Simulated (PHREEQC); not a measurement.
Synthetic water in mmol/kgw, 25 °C, pH 3.43, pe 10.4: Na 28; K 4.16; Ca 34.8; Mg 0.168; Cl 21; S(6) 51.4; Al 8.5; Sr 0.504; Zn 0.0102; Ni 1.14.

Cl is adjusted to close the charge balance.
Valence states are taken as typed.

Computed with PHREEQC (ion-association model, wateq4f.dat).

Task: The ionic strength comes out as 0.138 mol/kgw. What activity coefficients do Mg+2, KSO4-, H+, Sr+2, AlSO4+ get?

Result: Mg+2 0.37, KSO4- 0.77, H+ 0.81, Sr+2 0.36, AlSO4+ 0.76.

No solid was allowed to form. Saturation is exceeded, for instance for Celestite, Gypsum; the values hold only as long as no solid forms.
